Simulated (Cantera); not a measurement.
Input (Python, Cantera) and output of one run.

```python
import numpy as np
import cantera as ct

gas_names = """
    F FO FO2 F2 F2O N NF NF2 NF3 NO NO2 NO3 N2 N2O O O2 O3 Si SiF SiF2 SiF3 SiF4 SiN SiO SiO2 Si2 Si2N
    Si3
""".split()
cond_names = """
    Si(cr) Si(L) SiO2(Lqz) SiO2(hqz) SiO2(L) Si2N2O(s) Si3N4(a)
""".split()


# ... load() reads the species with a 1 bar reference pressure and builds the phases ...
atoms = {
    'SiO2': {'Si': 1, 'O': 2},
    'NF3': {'N': 1, 'F': 3},
    'N2': {'N': 2},
}
top_T = {'Si2N2O(s)': 2100, 'Si3N4(a)': 2400}  # K; cautious upper limits of use, not melting points


# ... equilibrate(T, P, feed) seeds the gas with the atoms and calls Mixture.equilibrate('TP', solver="vcs", rtol=1e-11, max_steps=5000) ...
results = []
feed = {'SiO2': 1, 'NF3': 0.92, 'N2': 39}  # mol
for P in [1, 5.2, 27, 140, 720, 3700, 19000, 100000]:
    for T in [800, 900, 1000, 1100, 1200, 1300, 1400, 1500, 1600, 1700, 1800, 1900]:
        mix = equilibrate(T, P, feed)
        results.append((T, P, feed, dict(zip(mix.species_names, mix.species_moles))))

for T, P, feed, n in results:
    print(f"{T:7g} {P:10.4g}  " + (" + ".join(c for c in cond_names if n.get(c, 0) > 1e-12) or "gas only"))
```

It prints:

```
    800          1  SiO2(Lqz)
    900          1  SiO2(hqz)
   1000          1  SiO2(hqz)
   1100          1  SiO2(hqz)
   1200          1  SiO2(hqz)
   1300          1  SiO2(hqz)
   1400          1  SiO2(hqz)
   1500          1  SiO2(hqz)
   1600          1  SiO2(hqz)
   1700          1  SiO2(L)
   1800          1  gas only
   1900          1  gas only
    800        5.2  SiO2(Lqz)
    900        5.2  SiO2(hqz)
   1000        5.2  SiO2(hqz)
   1100        5.2  SiO2(hqz)
   1200        5.2  SiO2(hqz)
   1300        5.2  SiO2(hqz)
   1400        5.2  SiO2(hqz)
   1500        5.2  SiO2(hqz)
   1600        5.2  SiO2(hqz)
   1700        5.2  SiO2(L)
   1800        5.2  SiO2(L)
   1900        5.2  gas only
    800         27  SiO2(Lqz)
    900         27  SiO2(hqz)
   1000         27  SiO2(hqz)
   1100         27  SiO2(hqz)
   1200         27  SiO2(hqz)
   1300         27  SiO2(hqz)
   1400         27  SiO2(hqz)
   1500         27  SiO2(hqz)
   1600         27  SiO2(hqz)
   1700         27  SiO2(L)
   1800         27  SiO2(L)
   1900         27  SiO2(L)
    800        140  SiO2(Lqz)
    900        140  SiO2(hqz)
   1000        140  SiO2(hqz)
   1100        140  SiO2(hqz)
   1200        140  SiO2(hqz)
   1300        140  SiO2(hqz)
   1400        140  SiO2(hqz)
   1500        140  SiO2(hqz)
   1600        140  SiO2(hqz)
   1700        140  SiO2(L)
   1800        140  SiO2(L)
   1900        140  SiO2(L)
    800        720  SiO2(Lqz)
    900        720  SiO2(hqz)
   1000        720  SiO2(hqz)
   1100        720  SiO2(hqz)
   1200        720  SiO2(hqz)
   1300        720  SiO2(hqz)
   1400        720  SiO2(hqz)
   1500        720  SiO2(hqz)
   1600        720  SiO2(hqz)
   1700        720  SiO2(L)
   1800        720  SiO2(L)
   1900        720  SiO2(L)
    800       3700  SiO2(Lqz)
    900       3700  SiO2(hqz)
   1000       3700  SiO2(hqz)
   1100       3700  SiO2(hqz)
   1200       3700  SiO2(hqz)
   1300       3700  SiO2(hqz)
   1400       3700  SiO2(hqz)
   1500       3700  SiO2(hqz)
   1600       3700  SiO2(hqz)
   1700       3700  SiO2(L)
   1800       3700  SiO2(L)
   1900       3700  SiO2(L)
    800    1.9e+04  SiO2(Lqz)
    900    1.9e+04  SiO2(hqz)
   1000    1.9e+04  SiO2(hqz)
   1100    1.9e+04  SiO2(hqz)
   1200    1.9e+04  SiO2(hqz)
   1300    1.9e+04  SiO2(hqz)
   1400    1.9e+04  SiO2(hqz)
   1500    1.9e+04  SiO2(hqz)
   1600    1.9e+04  SiO2(hqz)
   1700    1.9e+04  SiO2(L)
   1800    1.9e+04  SiO2(L)
   1900    1.9e+04  SiO2(L)
    800      1e+05  SiO2(Lqz)
    900      1e+05  SiO2(hqz)
   1000      1e+05  SiO2(hqz)
   1100      1e+05  SiO2(hqz)
   1200      1e+05  SiO2(hqz)
   1300      1e+05  SiO2(hqz)
   1400      1e+05  SiO2(hqz)
   1500      1e+05  SiO2(hqz)
   1600      1e+05  SiO2(hqz)
   1700      1e+05  SiO2(L)
   1800      1e+05  SiO2(L)
   1900      1e+05  SiO2(L)
```

Cantera equilibrium calculation (NASA polynomials, part measured and part estimated; ideal gas, pure solids and liquids). The tables' values for SiF2, SiF3 are old estimates. The tables hold silica as quartz up to 1696 K and as liquid above; real silica turns to tridymite and cristobalite and melts near 1996 K.
